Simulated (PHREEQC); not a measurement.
Part of a PHREEQC output (ion-association model, phreeqc.dat) (species under 1e-09 mol/kgw left out):

```
Initial solution 1.

-----------------------------Solution composition------------------------------

	Elements           Molality       Moles

	B                 6.400e-04   6.400e-04
	Ca                1.000e-02   1.000e-02
	Cl                2.000e-02   2.000e-02
	Mn(2)             4.400e-02   4.400e-02
	S(6)              4.400e-02   4.400e-02

----------------------------Description of solution----------------------------

                                       pH  =   6.219      Charge balance
                                       pe  =   4.000
    Specific Conductance (µS/cm,  25°C)  = 6343
                        Density (g/cm³)  =   1.00428
                               Volume (L)  =   1.00350
                        Activity of water  =   0.998
                 Ionic strength (mol/kgw)  =   1.289e-01
                       Mass of water (kg)  =   1.000e+00
                 Total alkalinity (eq/kg)  =  -1.564e-16
                       Temperature (°C)  =  25.00
                  Electrical balance (eq)  =   1.255e-14
 Percent error, 100*(Cat-|An|)/(Cat+|An|)  =   0.00
                               Iterations  =   6
                                  Total H  = 1.110144e+02
                                  Total O  = 5.568414e+01

----------------------------Distribution of species----------------------------

                                               Log       Log       Log    mole V
   Species          Molality    Activity  Molality  Activity     Gamma  cm³/mol

   H+              7.405e-07   6.035e-07    -6.130    -6.219    -0.089      0.00
   OH-             2.257e-08   1.674e-08    -7.647    -7.776    -0.130     -3.66
   H2O             5.551e+01   9.983e-01     1.744    -0.001     0.000     18.07
B             6.400e-04
   H3BO3           6.392e-04   6.584e-04    -3.194    -3.181     0.013     39.23
   H2BO3-          8.182e-07   6.278e-07    -6.087    -6.202    -0.115     (0)
Ca            1.000e-02
   Ca+2            6.497e-03   2.362e-03    -2.187    -2.627    -0.439    -17.36
   CaSO4           3.503e-03   3.609e-03    -2.456    -2.443     0.013      7.50
   CaHSO4+         1.866e-08   1.432e-08    -7.729    -7.844    -0.115     (0)
Cl            2.000e-02
   Cl-             1.920e-02   1.437e-02    -1.717    -1.843    -0.126     18.38
   MnCl+           7.908e-04   6.066e-04    -3.102    -3.217    -0.115     -2.91
   MnCl2           3.693e-06   3.804e-06    -5.433    -5.420     0.013     85.89
   MnCl3-          1.962e-08   1.505e-08    -7.707    -7.822    -0.115     43.98
Mn(2)         4.400e-02
   Mn+2            2.783e-02   1.037e-02    -1.555    -1.984    -0.429    -17.94
   MnSO4           1.538e-02   1.584e-02    -1.813    -1.800     0.013     22.54
   MnCl+           7.908e-04   6.066e-04    -3.102    -3.217    -0.115     -2.91
   MnCl2           3.693e-06   3.804e-06    -5.433    -5.420     0.013     85.89
   MnOH+           5.746e-07   4.407e-07    -6.241    -6.356    -0.115     (0)
   MnCl3-          1.962e-08   1.505e-08    -7.707    -7.822    -0.115     43.98
S(6)          4.400e-02
   SO4-2           2.512e-02   8.593e-03    -1.600    -2.066    -0.466     15.75
   MnSO4           1.538e-02   1.584e-02    -1.813    -1.800     0.013     22.54
   CaSO4           3.503e-03   3.609e-03    -2.456    -2.443     0.013      7.50
   HSO4-           6.571e-07   5.042e-07    -6.182    -6.297    -0.115     40.57
   CaHSO4+         1.866e-08   1.432e-08    -7.729    -7.844    -0.115     (0)

------------------------------Saturation indices-------------------------------

  Phase               SI** log IAP   log K(298 K,   1 atm)

  Gypsum           -0.11     -4.69   -4.58  CaSO4:2H2O
  H2(g)           -20.49    -23.59   -3.10  H2
  H2O(g)           -1.50     -0.00    1.50  H2O
  Hausmannite      -9.23     51.80   61.03  Mn3O4
  Manganite        -4.67     20.67   25.34  MnOOH
  O2(g)           -42.31    -45.20   -2.89  O2
  Pyrochroite      -4.75     10.45   15.20  Mn(OH)2
  Pyrolusite      -10.49     30.89   41.38  MnO2:H2O

**For a gas, SI = log10(fugacity). Fugacity = pressure * phi / 1 atm.
  For ideal gases, phi = 1.
```

**Question.** What share of the Mn does its main species hold, and what mean charge does dissolved Mn carry?

**Answer.** Mn+2 holds 63 % of the Mn; over all its species the charge per Mn is 1.28.

No solid was allowed to form. Rows of some solids may be left out of the saturation table. The pe isn't typed and stays at its default of 4, so the indices of metals, sulfur and redox gases mean little.
